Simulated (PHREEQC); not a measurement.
Part of a PHREEQC output (ion-association model, phreeqc.dat) (species under 1e-09 mol/kgw left out):

```
Initial solution 1.

-----------------------------Solution composition------------------------------

	Elements           Molality       Moles

	N(5)              9.200e-03   9.200e-03
	Pb                4.600e-03   4.600e-03

----------------------------Description of solution----------------------------

                                       pH  =   5.107      Charge balance
                                       pe  =   4.000
    Specific Conductance (µS/cm,  20°C)  = 977
                        Density (g/cm³)  =   0.99953
                               Volume (L)  =   1.00199
                        Activity of water  =   1.000
                 Ionic strength (mol/kgw)  =   1.310e-02
                       Mass of water (kg)  =   1.000e+00
                 Total alkalinity (eq/kg)  =   2.754e-13
                       Temperature (°C)  =  20.00
                  Electrical balance (eq)  =   3.724e-12
 Percent error, 100*(Cat-|An|)/(Cat+|An|)  =   0.00
                               Iterations  =   7
                                  Total H  = 1.110125e+02
                                  Total O  = 5.553383e+01

----------------------------Distribution of species----------------------------

                                               Log       Log       Log    mole V
   Species          Molality    Activity  Molality  Activity     Gamma  cm³/mol

   H+              8.628e-06   7.809e-06    -5.064    -5.107    -0.043      0.00
   H2O             5.551e+01   9.998e-01     1.744    -0.000     0.000     18.05
N(5)          9.200e-03
   NO3-            8.851e-03   7.852e-03    -2.053    -2.105    -0.052     29.05
   PbNO3+          3.489e-04   3.110e-04    -3.457    -3.507    -0.050     (0)
Pb            4.600e-03
   Pb+2            4.241e-03   2.677e-03    -2.372    -2.572    -0.200    -15.25
   PbNO3+          3.489e-04   3.110e-04    -3.457    -3.507    -0.050     (0)
   PbOH+           7.498e-06   6.683e-06    -5.125    -5.175    -0.050     (0)
   Pb2OH+3         1.128e-06   4.006e-07    -5.948    -6.397    -0.450     (0)

------------------------------Saturation indices-------------------------------

  Phase               SI** log IAP   log K(293 K,   1 atm)

  H2(g)           -18.25    -21.34   -3.09  H2
  H2O(g)           -1.63     -0.00    1.63  H2O
  O2(g)           -48.48    -51.34   -2.85  O2
  Pb(OH)2          -0.68      7.64    8.32  Pb(OH)2

**For a gas, SI = log10(fugacity). Fugacity = pressure * phi / 1 atm.
  For ideal gases, phi = 1.
```

Problem. What share of the N does its main species hold, and what mean charge does dissolved N carry?

Solution. NO3- holds 96 % of the N; over all its species the charge per N is -0.92.

This is a speciation only: nothing precipitates in the calculation. Rows of some solids may be left out of the saturation table. The pe isn't typed and stays at its default of 4, so the indices of metals, sulfur and redox gases mean little. The printed conductance leaves out ions that have no diffusion coefficient in the database.
